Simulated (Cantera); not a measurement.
Source: NASA polynomial tables (part measured, part estimated), evaluated in Cantera. Values are per mole of reaction as written; species without (g) are pure solids or liquids, kept so even where they would boil at 1 bar. VO: taken at fixed stoichiometry.

3 H2O2(g) + N2(g) + 4 VO = 2 V2O5 + 2 NH3(g), with ΔH° = -1057.1 kJ and ΔS° = -404.8 J/K at 300 K.

### Question
How far is the shortcut ΔG° ≈ ΔH°(300 K) − T·ΔS°(300 K) from the full temperature-dependent value at 1948, 2023, 2098, 2173, 2248, 2323, 2398 K?

### Answer
```json
[
 {"T (K)": "1948", "shortcut (kJ)": "-268.5", "full (kJ)": "-436.9", "difference (kJ)": "168.4", "difference in log10 K": "-4.52", "condensed phases": "VO(s), V2O5(l)"},
 {"T (K)": "2023", "shortcut (kJ)": "-238.1", "full (kJ)": "-418.5", "difference (kJ)": "180.3", "difference in log10 K": "-4.66", "condensed phases": "VO(s), V2O5(l)"},
 {"T (K)": "2098", "shortcut (kJ)": "-207.8", "full (kJ)": "-396.2", "difference (kJ)": "188.4", "difference in log10 K": "-4.69", "condensed phases": "VO(l), V2O5(l)"},
 {"T (K)": "2173", "shortcut (kJ)": "-177.4", "full (kJ)": "-369.8", "difference (kJ)": "192.4", "difference in log10 K": "-4.62", "condensed phases": "VO(l), V2O5(l)"},
 {"T (K)": "2248", "shortcut (kJ)": "-147.1", "full (kJ)": "-343.4", "difference (kJ)": "196.3", "difference in log10 K": "-4.56", "condensed phases": "VO(l), V2O5(l)"},
 {"T (K)": "2323", "shortcut (kJ)": "-116.7", "full (kJ)": "-317.1", "difference (kJ)": "200.3", "difference in log10 K": "-4.50", "condensed phases": "VO(l), V2O5(l)"},
 {"T (K)": "2398", "shortcut (kJ)": "-86.3", "full (kJ)": "-290.7", "difference (kJ)": "204.4", "difference in log10 K": "-4.45", "condensed phases": "VO(l), V2O5(l)"}
]
```
The shortcut ignores heat capacities and the phase changes listed.
